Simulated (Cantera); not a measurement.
Input (Python, Cantera) and output of one run.

```python
import numpy as np
import cantera as ct

gas_names = """
    N2O NO
""".split()
cond_names = """
    VO(s) VO(L) VN(s)
""".split()


# ... load() reads the species with a 1 bar reference pressure and builds the phases ...
species = {s.name: s for s in load("nasa_gas.yaml", gas_names) + load("nasa_condensed.yaml", cond_names)}
# Each term lists the table entries of one substance; the one whose range holds T is used.
reactions = {
    'VO + 2 N2O(g) = 3 NO(g) + VN':
        [(-1, ['VO(s)', 'VO(L)']), (-2, ['N2O']), (3, ['NO']), (1, ['VN(s)'])],
}


def pick(names, T):
    return next(species[n] for n in names if species[n].thermo.min_temp <= T <= species[n].thermo.max_temp)


results = []
for label, terms in reactions.items():
    print(label)
    print("     T/K   dH/kJ  dS/(J/K)   dG/kJ   log10 K")
    for T in [1948, 1998, 2048, 2098, 2148, 2198, 2248]:
        used = [(nu, pick(names, T)) for nu, names in terms]
        dH = sum(nu * s.thermo.h(T) for nu, s in used) / 1e6
        dS = sum(nu * s.thermo.s(T) for nu, s in used) / 1e3
        dG = dH - T * dS / 1e3
        logK = -dG * 1e6 / (ct.gas_constant * T * np.log(10))
        results.append((label, T, dH, dS, dG, logK, [s.name for _, s in used]))
        print(f"{T:8g} {dH:8.1f} {dS:8.1f} {dG:8.1f} {logK:8.2f}")
```

Output:

```
VO + 2 N2O(g) = 3 NO(g) + VN
     T/K   dH/kJ  dS/(J/K)   dG/kJ   log10 K
    1948    300.6    169.7    -29.9     0.80
    1998    299.4    169.0    -38.4     1.00
    2048    298.2    168.4    -46.8     1.19
    2098    243.0    141.7    -54.3     1.35
    2148    242.5    141.5    -61.4     1.49
    2198    242.0    141.2    -68.5     1.63
    2248    241.5    141.0    -75.5     1.75
```

Source: NASA polynomial tables (part measured, part estimated), evaluated in Cantera. VN, VO: taken at fixed stoichiometry. Condensed species are held in their standard states even where they would react or evaporate.
